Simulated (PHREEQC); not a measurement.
Predominance of Fe at 25 °C: total Fe 1e-06 mol/kgw, in an inert sodium salt; pH is set by adding NaOH or an inert acid, and the ionic strength runs from 0.010 to 0.15 mol/kgw over the map. No CO2 enters from the air. The second axis is log10 of total F in mol/kgw; Fe is present as Fe(3), under 0.21 atm of O2. The run lets Hematite precipitate or redissolve, and no other solid.  Each point names the form that holds most of the Fe.

All values are PHREEQC results (ion-association model, wateq4f.dat), not measurements.

```
log total F | pH from 1 to 13 in steps of 1
  -2.6 | c  d  e  a  a  a  a  a  a  a  a  a  a
  -3.1 | c  d  a  a  a  a  a  a  a  a  a  a  a
  -3.6 | c  c  a  a  a  a  a  a  a  a  a  a  a
  -4.1 | b  a  a  a  a  a  a  a  a  a  a  a  a
  -4.6 | b  a  a  a  a  a  a  a  a  a  a  a  a
  -5.1 | b  a  a  a  a  a  a  a  a  a  a  a  a
  -5.6 | b  a  a  a  a  a  a  a  a  a  a  a  a
  -6.1 | b  a  a  a  a  a  a  a  a  a  a  a  a
  -6.6 | b  a  a  a  a  a  a  a  a  a  a  a  a
  -7.1 | b  a  a  a  a  a  a  a  a  a  a  a  a
  -7.6 | b  a  a  a  a  a  a  a  a  a  a  a  a
  -8.1 | b  a  a  a  a  a  a  a  a  a  a  a  a
  -8.6 | b  a  a  a  a  a  a  a  a  a  a  a  a
```

Key: a = Hematite (solid), b = Fe+3, c = FeF+2, d = FeF2+, e = FeF3 (aq).

Phases and species missing from the database can't appear, and slow reactions may keep a real system off this map. Fluoro complexes past AlF4- and FeF3 are missing from the database.
